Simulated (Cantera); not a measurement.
An isothermal, constant-pressure homogeneous reactor starts with C₂H₆ : O₂ : N₂ = 0.03 : 0.0055 : 1 (molar parts), at 1573 K and 1.00 bar.

Model: GRI-Mech 3.0 (53 species, 325 reactions), integrated in Cantera. GRI-Mech 3.0 stops at C3 and has no aromatics, soot or wall deposition, so with more carbon than oxygen in the feed, carbon stays in small species such as C2H2 where larger ones or solid carbon would form.

**Question.** Predict: x(C₂H₆) at 60.0 s; x(C₂H) at 60.0 s; x(C₂H₂) at 60.0 s.

**Answer.** 
- x(C₂H₆) at 60.0 s = 5.26e-8 (gas-phase equilibrium 1.19e-8)
- x(C₂H) at 60.0 s = 1.07e-8 (gas-phase equilibrium 2.35e-9)
- x(C₂H₂) at 60.0 s = 0.0217 (gas-phase equilibrium 0.00481)
